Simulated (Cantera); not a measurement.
Input (Python, Cantera):

```python
import numpy as np
import cantera as ct

gas = ct.Solution("gri30.yaml")


def delay(T, t_max=10):
    gas.TPX = T, 100000, {'C2H4': 1, 'O2': 3.7, 'N2': 13.9}
    reactor = ct.IdealGasReactor(gas, clone=False)
    net = ct.ReactorNet([reactor])
    net.rtol, net.atol = 1e-8, 1e-16
    while net.time < t_max:
        t_old, T_old = net.time, reactor.T
        net.step()
        if reactor.T > T + 400:  # ignition: a rise of 400 K
            return t_old + (T + 400 - T_old) / (reactor.T - T_old) * (net.time - t_old)
    return np.nan


taus = []
for T in [1200, 1275, 1350, 1425, 1500, 1575, 1650]:
    taus.append(delay(T))
    print(f"T0 = {T:6g} K   tau = {taus[-1]:.4e} s")
```

Output:

```
T0 =   1200 K   tau = 3.7815e-04 s
T0 =   1275 K   tau = 1.3068e-04 s
T0 =   1350 K   tau = 7.1304e-05 s
T0 =   1425 K   tau = 4.6073e-05 s
T0 =   1500 K   tau = 3.2484e-05 s
T0 =   1575 K   tau = 2.4179e-05 s
T0 =   1650 K   tau = 1.8683e-05 s
```

Cantera simulation using GRI-Mech 3.0 (53 species, 325 reactions); the numbers are that mechanism's predictions, not measurements. GRI-Mech 3.0 was tuned for natural gas; its chemistry of ethylene as a main component is partial and can be far from experiment.
